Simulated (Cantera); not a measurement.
What does this Cantera script print?

```python
import numpy as np
import cantera as ct

gas_names = """
    Fe FeO O O2 O3 S SO SO2 SO3 S2 S2O S8
""".split()
cond_names = """
    Fe(a) Fe(c) Fe(d) Fe(L) FeO(s) FeO(L) FeS(a) FeS(b) FeS(c) FeS(L) FeSO4(s) FeS2(s) Fe2O3(s)
    Fe2S3O12(s) Fe3O4(s) S(cr1) S(cr2) S(L)
""".split()


# ... load() reads the species with a 1 bar reference pressure and builds the phases ...
atoms = {
    'FeS2': {'Fe': 1, 'S': 2},
    'SO2': {'S': 1, 'O': 2},
    'O2': {'O': 2},
    'SO3': {'S': 1, 'O': 3},
}
top_T = {'FeSO4(s)': 950, 'FeS2(s)': 1010, 'Fe2O3(s)': 1830, 'Fe2S3O12(s)': 1100, 'Fe3O4(s)': 1870}  # K; cautious upper limits of use, not melting points


# ... equilibrate(T, P, feed) seeds the gas with the atoms and calls Mixture.equilibrate('TP', solver="vcs", rtol=1e-11, max_steps=5000) ...
results = []
P = 1000  # Pa
for T in [1023, 1048, 1073, 1098, 1123, 1148, 1173, 1198, 1223, 1248, 1273, 1298, 1323]:
    for m in [0.16, 0.19, 0.24, 0.29, 0.35, 0.44, 0.54, 0.66, 0.81, 0.99, 1.2, 1.5, 1.8]:
        feed = {'FeS2': 1, 'SO2': 0.054, 'O2': m, 'SO3': 0.086}  # mol
        mix = equilibrate(T, P, feed)
        results.append((T, P, feed, dict(zip(mix.species_names, mix.species_moles))))

for T, P, feed, n in results:
    print(f"{T:7g} {feed['O2']:10.4g}  " + (" + ".join(c for c in cond_names if n.get(c, 0) > 1e-12) or "gas only"))
```

Result:

```
   1023       0.16  FeS(c)
   1023       0.19  FeS(c)
   1023       0.24  FeS(c)
   1023       0.29  FeS(c)
   1023       0.35  FeS(c)
   1023       0.44  FeS(c)
   1023       0.54  FeS(c)
   1023       0.66  FeS(c)
   1023       0.81  FeS(c)
   1023       0.99  FeS(c) + Fe3O4(s)
   1023        1.2  FeS(c) + Fe3O4(s)
   1023        1.5  FeS(c) + Fe3O4(s)
   1023        1.8  FeS(c) + Fe3O4(s)
   1048       0.16  FeS(c)
   1048       0.19  FeS(c)
   1048       0.24  FeS(c)
   1048       0.29  FeS(c)
   1048       0.35  FeS(c)
   1048       0.44  FeS(c)
   1048       0.54  FeS(c)
   1048       0.66  FeS(c)
   1048       0.81  FeS(c) + Fe3O4(s)
   1048       0.99  FeS(c) + Fe3O4(s)
   1048        1.2  FeS(c) + Fe3O4(s)
   1048        1.5  FeS(c) + Fe3O4(s)
   1048        1.8  FeS(c) + Fe3O4(s)
   1073       0.16  FeS(c)
   1073       0.19  FeS(c)
   1073       0.24  FeS(c)
   1073       0.29  FeS(c)
   1073       0.35  FeS(c)
   1073       0.44  FeS(c)
   1073       0.54  FeS(c)
   1073       0.66  FeS(c)
   1073       0.81  FeS(c) + Fe3O4(s)
   1073       0.99  FeS(c) + Fe3O4(s)
   1073        1.2  FeS(c) + Fe3O4(s)
   1073        1.5  FeS(c) + Fe3O4(s)
   1073        1.8  FeS(c) + Fe3O4(s)
   1098       0.16  FeS(c)
   1098       0.19  FeS(c)
   1098       0.24  FeS(c)
   1098       0.29  FeS(c)
   1098       0.35  FeS(c)
   1098       0.44  FeS(c)
   1098       0.54  FeS(c)
   1098       0.66  FeS(c)
   1098       0.81  FeS(c) + Fe3O4(s)
   1098       0.99  FeS(c) + Fe3O4(s)
   1098        1.2  FeS(c) + Fe3O4(s)
   1098        1.5  FeS(c) + Fe3O4(s)
   1098        1.8  FeS(c) + Fe3O4(s)
   1123       0.16  FeS(c)
   1123       0.19  FeS(c)
   1123       0.24  FeS(c)
   1123       0.29  FeS(c)
   1123       0.35  FeS(c)
   1123       0.44  FeS(c)
   1123       0.54  FeS(c)
   1123       0.66  FeS(c)
   1123       0.81  FeS(c) + Fe3O4(s)
   1123       0.99  FeS(c) + Fe3O4(s)
   1123        1.2  FeS(c) + Fe3O4(s)
   1123        1.5  FeS(c) + Fe3O4(s)
   1123        1.8  FeS(c) + Fe3O4(s)
   1148       0.16  FeS(c)
   1148       0.19  FeS(c)
   1148       0.24  FeS(c)
   1148       0.29  FeS(c)
   1148       0.35  FeS(c)
   1148       0.44  FeS(c)
   1148       0.54  FeS(c)
   1148       0.66  FeS(c)
   1148       0.81  FeS(c) + Fe3O4(s)
   1148       0.99  FeS(c) + Fe3O4(s)
   1148        1.2  FeS(c) + Fe3O4(s)
   1148        1.5  FeS(c) + Fe3O4(s)
   1148        1.8  FeS(c) + Fe3O4(s)
   1173       0.16  FeS(c)
   1173       0.19  FeS(c)
   1173       0.24  FeS(c)
   1173       0.29  FeS(c)
   1173       0.35  FeS(c)
   1173       0.44  FeS(c)
   1173       0.54  FeS(c)
   1173       0.66  FeS(c)
   1173       0.81  FeS(c) + Fe3O4(s)
   1173       0.99  FeS(c) + Fe3O4(s)
   1173        1.2  FeS(c) + Fe3O4(s)
   1173        1.5  FeS(c) + Fe3O4(s)
   1173        1.8  FeS(c) + Fe3O4(s)
   1198       0.16  FeS(c)
   1198       0.19  FeS(c)
   1198       0.24  FeS(c)
   1198       0.29  FeS(c)
   1198       0.35  FeS(c)
   1198       0.44  FeS(c)
   1198       0.54  FeS(c)
   1198       0.66  FeS(c)
   1198       0.81  FeS(c) + Fe3O4(s)
   1198       0.99  FeS(c) + Fe3O4(s)
   1198        1.2  FeS(c) + Fe3O4(s)
   1198        1.5  FeS(c) + Fe3O4(s)
   1198        1.8  FeS(c) + Fe3O4(s)
   1223       0.16  FeS(c)
   1223       0.19  FeS(c)
   1223       0.24  FeS(c)
   1223       0.29  FeS(c)
   1223       0.35  FeS(c)
   1223       0.44  FeS(c)
   1223       0.54  FeS(c)
   1223       0.66  FeS(c)
   1223       0.81  FeS(c) + Fe3O4(s)
   1223       0.99  FeS(c) + Fe3O4(s)
   1223        1.2  FeS(c) + Fe3O4(s)
   1223        1.5  FeS(c) + Fe3O4(s)
   1223        1.8  FeS(c) + Fe3O4(s)
   1248       0.16  FeS(c)
   1248       0.19  FeS(c)
   1248       0.24  FeS(c)
   1248       0.29  FeS(c)
   1248       0.35  FeS(c)
   1248       0.44  FeS(c)
   1248       0.54  FeS(c)
   1248       0.66  FeS(c)
   1248       0.81  FeS(c) + Fe3O4(s)
   1248       0.99  FeS(c) + Fe3O4(s)
   1248        1.2  FeS(c) + Fe3O4(s)
   1248        1.5  FeS(c) + Fe3O4(s)
   1248        1.8  FeS(c) + Fe3O4(s)
   1273       0.16  FeS(c)
   1273       0.19  FeS(c)
   1273       0.24  FeS(c)
   1273       0.29  FeS(c)
   1273       0.35  FeS(c)
   1273       0.44  FeS(c)
   1273       0.54  FeS(c)
   1273       0.66  FeO(s) + FeS(c)
   1273       0.81  FeO(s) + FeS(c)
   1273       0.99  FeO(s) + FeS(c)
   1273        1.2  FeO(s) + FeS(c)
   1273        1.5  FeO(s) + FeS(c)
   1273        1.8  FeO(s) + FeS(c)
   1298       0.16  FeS(c)
   1298       0.19  FeS(c)
   1298       0.24  FeS(c)
   1298       0.29  FeS(c)
   1298       0.35  FeS(c)
   1298       0.44  FeS(c)
   1298       0.54  FeS(c)
   1298       0.66  FeO(s) + FeS(c)
   1298       0.81  FeO(s) + FeS(c)
   1298       0.99  FeO(s) + FeS(c)
   1298        1.2  FeO(s) + FeS(c)
   1298        1.5  FeO(s) + FeS(c)
   1298        1.8  FeO(s)
   1323       0.16  FeS(c)
   1323       0.19  FeS(c)
   1323       0.24  FeS(c)
   1323       0.29  FeS(c)
   1323       0.35  FeS(c)
   1323       0.44  FeS(c)
   1323       0.54  FeS(c)
   1323       0.66  FeO(s) + FeS(c)
   1323       0.81  FeO(s) + FeS(c)
   1323       0.99  FeO(s) + FeS(c)
   1323        1.2  FeO(s) + FeS(c)
   1323        1.5  FeO(s) + FeS(c)
   1323        1.8  FeO(s)
```

Method: chemical equilibrium by Gibbs-energy minimisation in Cantera with the NASA 1993 tables (ideal gas, pure condensed phases). Metal and sulfide melt together well below either melting point, which pure phases cannot show. Mutual solubility and eutectic melting of coexisting phases are not modelled. The tables' stoichiometric FeO is somewhat more stable than real wüstite, so its field is too wide. FeO, FeS: taken at fixed stoichiometry.
